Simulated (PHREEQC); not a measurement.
Part of a PHREEQC output (ion-association model, wateq4f.dat) (species under 1e-09 mol/kgw left out):

```
Initial solution 1.

-----------------------------Solution composition------------------------------

	Elements           Molality       Moles

	F                 1.628e-01   1.628e-01
	K                 2.800e-03   2.800e-03

----------------------------Description of solution----------------------------

                                       pH  =   2.121      Charge balance
                                       pe  =   4.000
                        Activity of water  =   0.997
                 Ionic strength (mol/kgw)  =   1.116e-02
                       Mass of water (kg)  =   1.000e+00
                 Total alkalinity (eq/kg)  =  -1.600e-01
                       Temperature (°C)  =  50.00
                  Electrical balance (eq)  =  -7.931e-12
 Percent error, 100*(Cat-|An|)/(Cat+|An|)  =  -0.00
                               Iterations  =   9
                                  Total H  = 1.111724e+02
                                  Total O  = 5.550622e+01

----------------------------Distribution of species----------------------------

                                               Log       Log       Log    mole V
   Species          Molality    Activity  Molality  Activity     Gamma  cm³/mol

   H+              8.364e-03   7.577e-03    -2.078    -2.121    -0.043      0.00
   H2O             5.551e+01   9.974e-01     1.744    -0.001     0.000     18.23
F             1.628e-01
   HF              1.190e-01   1.193e-01    -0.924    -0.923     0.001     (0)
   H2F2            1.441e-02   1.445e-02    -1.841    -1.840     0.001     (0)
   F-              7.357e-03   6.552e-03    -2.133    -2.184    -0.050     (0)
   HF2-            3.807e-03   3.391e-03    -2.419    -2.470    -0.050     (0)
K             2.800e-03
   K+              2.800e-03   2.495e-03    -2.553    -2.603    -0.050     (0)

------------------------------Saturation indices-------------------------------

  Phase               SI** log IAP   log K(323 K,   1 atm)

  H2(g)           -12.24    -15.49   -3.25  H2
  H2O(g)           -0.91     -0.00    0.91  H2O
  O2(g)           -50.93    -53.96   -3.03  O2

**For a gas, SI = log10(fugacity). Fugacity = pressure * phi / 1 atm.
  For ideal gases, phi = 1.
```

What share of the F does its main species hold, and what mean charge does dissolved F carry?

HF holds 73 % of the F; over all its species the charge per F is -0.07.

No solid was allowed to form. wateq4f.dat counts part of the HF as a dimer, H2F2, which phreeqc.dat doesn't know; its constant is uncertain. At this temperature some constants are extrapolated from 25 °C, and those without enthalpy data are left unchanged. Rows of some solids may be left out of the saturation table. The pe isn't typed and stays at its default of 4, so the indices of metals, sulfur and redox gases mean little. Solids whose constants lack an enthalpy keep their 25 °C log K in the table.
